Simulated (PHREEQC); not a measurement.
# Arsenic or selenium liquor

Make-up at 20 °C: 0.0054 mol/kgw H3AsO3, 0.013 mol/kgw NaOH and 0.05 mol/kgw NaCl. Closed to the air; pH follows from the charge balance.

All values are PHREEQC results (ion-association model, wateq4f.dat), not measurements.

Each row changes one thing in this solution. Precipitation was switched off in this run.

| case | pH | ionic strength (mol/kgw) | SI of Halite (NaCl) |
|---|---|---|---|
| as made | 11.95 | 0.0630 | -4.26 |
| 0.037 mol/kgw Na2HPO4 added | 11.11 | 0.182 | -4.01 |
| H3AsO3 left out | 12.18 | 0.0630 | -4.26 |
| diluted 2-fold with water | 11.67 | 0.0315 | -4.82 |
| temperature from 20 to 15 °C | 12.13 | 0.0630 | -4.25 |

H3PO4, which wateq4f.dat lacks, is added to it with the constant of phreeqc.dat.
